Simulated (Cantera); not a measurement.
An adiabatic, constant-volume homogeneous reactor starts with 1.83 % C₂H₄, 10.3 % O₂, 87.8 % N₂, at 1523 K and 500000 Pa.

Cantera simulation using GRI-Mech 3.0 (53 species, 325 reactions); the numbers are that mechanism's predictions, not measurements. GRI-Mech 3.0 was tuned for natural gas; its chemistry of ethylene as a main component is partial and can be far from experiment.

x: mole fraction; the columns are a selection and need not sum to one.

| t (s) | T (K) | P (bar) | x C₂H₄ | x O₂ | x OH | x C₂H | x N₂O |
|---|---|---|---|---|---|---|---|
| 4.00e-6 | 1523 | 5.00 | 0.0183 | 0.103 | [?] | <1e-12 | 2.70e-12 |
| 1.34e-5 | 1683 | 5.58 | 0.00681 | 0.0872 | [?] | 1.09e-6 | 3.86e-8 |
| 4.49e-5 | 2253 | 7.44 | <1e-12 | 0.0491 | [?] | <1e-12 | 2.56e-6 |
| 0.000150 | 2329 | 7.66 | <1e-12 | 0.0483 | [?] | <1e-12 | 1.51e-6 |
| 0.000504 | 2333 | 7.67 | <1e-12 | 0.0481 | 0.00205 | <1e-12 | 1.31e-6 |
| 0.00169 | 2332 | 7.67 | <1e-12 | 0.0479 | 0.00204 | <1e-12 | 1.30e-6 |
| 0.00566 | 2329 | 7.65 | <1e-12 | 0.0474 | 0.00201 | <1e-12 | 1.29e-6 |
| 0.0190 | 2321 | 7.63 | <1e-12 | 0.0460 | 0.00194 | <1e-12 | 1.27e-6 |
| 0.0635 | 2313 | 7.60 | <1e-12 | 0.0446 | 0.00188 | <1e-12 | 1.26e-6 |
| 0.213 | 2312 | 7.60 | <1e-12 | 0.0444 | 0.00187 | <1e-12 | 1.26e-6 |
| 0.713 | 2312 | 7.60 | <1e-12 | 0.0444 | 0.00187 | <1e-12 | 1.26e-6 |
| 2.39 | 2312 | 7.60 | <1e-12 | 0.0444 | 0.00187 | <1e-12 | 1.26e-6 |
| 8.00 | 2312 | 7.60 | <1e-12 | 0.0444 | 0.00187 | <1e-12 | 1.26e-6 |

Problem. Fill in the missing entries.

Solution. 
- 4.00e-6, x OH: 8.02e-8
- 1.34e-5, x OH: 0.00115
- 4.49e-5, x OH: 0.00421
- 0.000150, x OH: 0.00222
